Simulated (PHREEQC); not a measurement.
CaCl2 is added in steps, without added water, to 1 kg of water holding 0.093 mol Na2HAsO4, 0.0031 mol HCl and 0.00055 mol NaCl, at 25 °C. Oxygen alone is held at its pressure in air (log pO2 = -0.68). The system is closed to CO2. The run lets Portlandite, Ca3(AsO4)2:4w, Halite precipitate or redissolve, and no other solid.

Base run: PHREEQC, ion-association model, wateq4f.dat. Each further column changes one thing. The table gives Ca3(AsO4)2:4w (mol).

| CaCl2 added (mol) | base | all activity coefficients set to 1 | Davies equation for every ion | metal-ligand complexes left out |
|---|---|---|---|---|
| 0 | 0 | 0 | 0 | 0 |
| 0.049 | 0.00819 | 0.0146 | 0.00822 | 0.00819 |
| 0.091 | 0.0125 | 0.0201 | 0.0127 | 0.0125 |
| 0.14 | 0.0152 | 0.0213 | 0.0156 | 0.0152 |
| 0.189 | 0.0168 | 0.0216 | 0.0174 | 0.0168 |
| 0.231 | 0.0179 | 0.0218 | 0.0186 | 0.0179 |
| 0.28 | 0.0188 | 0.0219 | 0.0196 | 0.0188 |

The ionic strength passes 0.7 mol/kgw, the rough limit of the ion-association models, in part of: base; all activity coefficients set to 1; Davies equation for every ion; metal-ligand complexes left out. The database has no arsenate complexes of Ca.
